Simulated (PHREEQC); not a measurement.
PHREEQC input (ion-association model, phreeqc.dat):

```
SOLUTION 1
  temp 20
  units mol/kgw
  pH 7 charge
  B 0.00988
  F 0.00192
  Cu(2) 0.00024
  N(5) 0.036
END
```

Output (species under 1e-08 mol/kgw left out):

```
Initial solution 1.

-----------------------------Solution composition------------------------------

	Elements           Molality       Moles

	B                 9.880e-03   9.880e-03
	Cu(2)             2.400e-04   2.400e-04
	F                 1.920e-03   1.920e-03
	N(5)              3.600e-02   3.600e-02

----------------------------Description of solution----------------------------

                                       pH  =   1.509      Charge balance
                                       pe  =   4.000
    Specific Conductance (µS/cm,  20°C)  = 11865
                        Density (g/cm³)  =   0.99969
                               Volume (L)  =   1.00324
                        Activity of water  =   0.999
                 Ionic strength (mol/kgw)  =   3.641e-02
                       Mass of water (kg)  =   1.000e+00
                 Total alkalinity (eq/kg)  =  -3.744e-02
                       Temperature (°C)  =  20.00
                  Electrical balance (eq)  =   7.050e-16
 Percent error, 100*(Cat-|An|)/(Cat+|An|)  =   0.00
                               Iterations  =  11
                                  Total H  = 1.110789e+02
                                  Total O  = 5.564353e+01

----------------------------Distribution of species----------------------------

                                               Log       Log       Log    mole V
   Species          Molality    Activity  Molality  Activity     Gamma  cm³/mol

   H+              3.569e-02   3.096e-02    -1.447    -1.509    -0.062      0.00
   H2O             5.551e+01   9.986e-01     1.744    -0.001     0.000     18.05
B             9.880e-03
   H3BO3           9.751e-03   9.834e-03    -2.011    -2.007     0.004     38.83
   BF4-            9.051e-05   7.606e-05    -4.043    -4.119    -0.076     (0)
   BF3OH-          2.111e-05   1.774e-05    -4.675    -4.751    -0.076     (0)
   BF2(OH)2-       1.679e-05   1.411e-05    -4.775    -4.851    -0.076     (0)
   BF(OH)3-        1.489e-07   1.251e-07    -6.827    -6.903    -0.076     (0)
Cu(2)         2.400e-04
   Cu+2            2.399e-04   1.257e-04    -3.620    -3.901    -0.281    -26.16
   CuF+            8.758e-08   7.360e-08    -7.058    -7.133    -0.076     (0)
F             1.920e-03
   HF              1.420e-03   1.432e-03    -2.848    -2.844     0.004     12.26
   BF4-            9.051e-05   7.606e-05    -4.043    -4.119    -0.076     (0)
   F-              4.045e-05   3.371e-05    -4.393    -4.472    -0.079     -1.24
   BF3OH-          2.111e-05   1.774e-05    -4.675    -4.751    -0.076     (0)
   BF2(OH)2-       1.679e-05   1.411e-05    -4.775    -4.851    -0.076     (0)
   HF2-            2.114e-07   1.776e-07    -6.675    -6.751    -0.076     21.95
   BF(OH)3-        1.489e-07   1.251e-07    -6.827    -6.903    -0.076     (0)
   CuF+            8.758e-08   7.360e-08    -7.058    -7.133    -0.076     (0)
N(5)          3.600e-02
   NO3-            3.600e-02   2.986e-02    -1.444    -1.525    -0.081     29.13

------------------------------Saturation indices-------------------------------

  Phase               SI** log IAP   log K(293 K,   1 atm)

  H2(g)           -11.06    -14.15   -3.09  H2
  H2O(g)           -1.63     -0.00    1.63  H2O
  O2(g)           -62.88    -65.73   -2.85  O2

**For a gas, SI = log10(fugacity). Fugacity = pressure * phi / 1 atm.
  For ideal gases, phi = 1.
```

No solid was allowed to form. Real BF4- forms and hydrolyses slowly; the run takes it at equilibrium. Rows of some solids may be left out of the saturation table. The pe isn't typed and stays at its default of 4, so the indices of metals, sulfur and redox gases mean little.
